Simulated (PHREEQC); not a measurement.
PHREEQC input (Pitzer model, pitzer.dat):

```
SOLUTION 1
  temp 25
  units mol/kgw
  pH 7 charge
  S(6) 0.23
  Na 0.2363
END
```

Output (species under 1e-10 mol/kgw left out):

```
Initial solution 1.

-----------------------------Solution composition------------------------------

	Elements           Molality       Moles

	Na                2.363e-01   2.363e-01
	S(6)              2.300e-01   2.300e-01

----------------------------Description of solution----------------------------

                                       pH  =   1.194      Charge balance
                                       pe  =   4.000
    Specific Conductance (µS/cm,  25°C)  = 46145
                        Density (g/cm³)  =   1.01777
                               Volume (L)  =   1.00981
                        Activity of water  =   0.992
                 Ionic strength (mol/kgw)  =   4.349e-01
                       Mass of water (kg)  =   1.000e+00
                 Total alkalinity (eq/kg)  =  -2.237e-01
                       Temperature (°C)  =  25.00
                  Electrical balance (eq)  =  -9.751e-10
 Percent error, 100*(Cat-|An|)/(Cat+|An|)  =  -0.00
                               Iterations  =  17
                         Gamma iterations  =   4
                      Osmotic coefficient  =   0.83210
                         Density of water  =   0.99704
                                  Total H  = 1.112361e+02
                                  Total O  = 5.642622e+01

----------------------------Distribution of species----------------------------

                                                    MacInnes  MacInnes
                                MacInnes       Log       Log       Log    mole V
   Species          Molality    Activity  Molality  Activity     Gamma  cm³/mol

   H+              9.615e-02   6.395e-02    -1.017    -1.194    -0.177      0.00
   H2O             5.551e+01   9.916e-01     1.744    -0.004     0.000     18.07
Na            2.363e-01
   Na+             2.363e-01   1.596e-01    -0.627    -0.797    -0.170     -0.68
S(6)          2.300e-01
   HSO4-           1.275e-01   8.694e-02    -0.894    -1.061    -0.166     40.83
   SO4-2           1.025e-01   1.427e-02    -0.989    -1.846    -0.856     17.56

------------------------------Saturation indices-------------------------------

  Phase               SI** log IAP   log K(298 K,   1 atm)

  H2O(g)           -1.51     -0.00    1.50  H2O
  Mirabilite       -2.24     -3.48   -1.24  Na2SO4:10H2O
  Thenardite       -3.14     -3.44   -0.30  Na2SO4

**For a gas, SI = log10(fugacity). Fugacity = pressure * phi / 1 atm.
  For ideal gases, phi = 1.
```

Precipitation was switched off in this run. Rows of some solids may be left out of the saturation table. The pe isn't typed and stays at its default of 4, so the indices of metals, sulfur and redox gases mean little.
